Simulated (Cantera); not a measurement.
A closed system holds: 1 mol SiC, 0.027 mol CO2, 2.2 mol N2, at 2073 K and 0.920 bar.

These are equilibrium values from Cantera (NASA tables, ideal gas, pure condensed phases), not measurements of a reactor. Candidate condensed phases: C, Si, SiC, SiO2, Si2N2O, Si3N4; 34 gas species. The numbers say what is thermodynamically allowed, not how fast it happens.

Base state: N2 0.976, CO 0.0180, SiO 0.00596, Si 4.24e-5 (mole fractions); condensed: SiC(s).

Question: What changes in the equilibrium state with this change: CO2 from 0.027 to 0.63 mol?

Answer: 
| species | before | after |
|---|---|---|
| N2 | 0.976 | 0.646 |
| CO | 0.0180 | 0.313 |
| SiO | 0.00596 | 0.0414 |
| Si | 4.24e-5 | 2.68e-5 |
| SiC(s), mol | 0.986 | 0.624 |
| Si2N2O(s), mol | 0 | 0.121 |
Mutual solubility and eutectic melting of coexisting phases are not modelled.

Question: What changes in the equilibrium state with this change: CO2 from 0.027 to 0.013 mol?

Answer: 
```tsv
species	before	after
N2	0.976	0.988
CO	0.0180	0.00879
SiO	0.00596	0.00289
Si	4.24e-5	4.22e-5
SiC(s), mol	0.986	0.993
```
